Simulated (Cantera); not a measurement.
An adiabatic, constant-volume homogeneous reactor starts with C₂H₄ : O₂ : N₂ = 1 : 3 : 11.3 (molar parts), at 975 K and 18.0 bar. Integrator tolerance rtol = 1e-08.

Model: GRI-Mech 3.0 (53 species, 325 reactions), integrated in Cantera. GRI-Mech 3.0 was tuned for natural gas; its chemistry of ethylene as a main component is partial and can be far from experiment. The pressure lies above the range GRI-Mech 3.0 was tuned for (to about 10 atm). Below about 1000 K GRI-Mech 3.0 lacks low-temperature oxidation paths. Above 3000 K some thermodynamic fits are extrapolated.

**Question.** What does this change do: initial temperature 975 to 1200 K?

**Answer.** 
```tsv
quantity	before	after
time of steepest temperature rise	53.8 ms	1.04 ms
temperature at 0.600 s	3090 K	3167 K
equilibrium temperature	3090 K	3167 K
x(C₂H₄) at 0.600 s	<1e-12 (gas-phase equilibrium <1e-12)	<1e-12 (gas-phase equilibrium <1e-12)
x(O₂) at 0.600 s	0.0144 (gas-phase equilibrium 0.0144)	0.0168 (gas-phase equilibrium 0.0168)
x(H₂O) at 0.600 s	0.112 (gas-phase equilibrium 0.112)	0.107 (gas-phase equilibrium 0.107)
x(H₂) at 0.600 s	0.00736 (gas-phase equilibrium 0.00736)	0.00905 (gas-phase equilibrium 0.00905)
x(O) at 0.600 s	0.00240 (gas-phase equilibrium 0.00240)	0.00361 (gas-phase equilibrium 0.00361)
x(OH) at 0.600 s	0.0125 (gas-phase equilibrium 0.0125)	0.0155 (gas-phase equilibrium 0.0155)
```
